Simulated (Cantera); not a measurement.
A freely propagating, adiabatic, planar premixed flame of C2H4 : O2 : N2 = 1 : 4.35 : 18.7 (molar parts), equivalence ratio 0.69, unburnt at 348 K and 500000 Pa; mixture-averaged transport, grid criteria slope 0.08 and curve 0.16, no radiation.

Detailed kinetics in Cantera: GRI-Mech 3.0 (53 species, 325 reactions). GRI-Mech 3.0 was tuned for natural gas; its chemistry of ethylene as a main component is partial and can be far from experiment. Burning velocities carry a grid error of a few per cent, more on coarse grids.

Task: Predict: laminar burning velocity; thermal thickness; peak x(OH).

Result: 
```json
{
  "laminar_burning_velocity": "24.4 cm/s",
  "thermal_thickness": "0.130 mm",
  "peak x(OH)": "0.00259"
}
```
